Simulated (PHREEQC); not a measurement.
1 g of hydrous ferric oxide (600 m²/g; 0.2 weak and 0.005 strong sites per Fe, Dzombak-Morel constants, diffuse double layer) in 1 kg of water with 0.001 mol/kgw of an inert sodium salt and 0.00043 mol/kgw Na2HAsO4, at 25 °C; the pH is set by adding NaOH or the inert anion's acid. O2 is buffered at 0.21 atm. The system is closed to CO2. Nothing may precipitate in this run.

Base run: PHREEQC, ion-association model, wateq4f.dat. Each further column changes one thing. The table gives surface charge σ (C/m²).

```csv
pH,base,background salt from 0.001 to 0.0001 mol/kgw,oxide from 1 to 5 g/kgw,0.0052 mol/kgw NaAsO2 added
3,0.200,0.189,0.293,0.052
3.75,0.119,0.101,0.197,0.027
4.12,0.086,0.069,0.148,0.019
4.88,0.040,0.030,0.072,0.008
5.25,0.027,0.020,0.049,0.004
6,0.011,0.008,0.022,-0.003
6.75,0.004,0.003,0.009,-0.009
7.12,0.001,0.001,0.005,-0.011
7.88,-0.003,-0.002,0.000,-0.011
8.25,-0.006,-0.004,-0.002,-0.012
9,-0.014,-0.010,-0.008,-0.018
```

The oxide is taken as insoluble; below pH 4 it would dissolve.
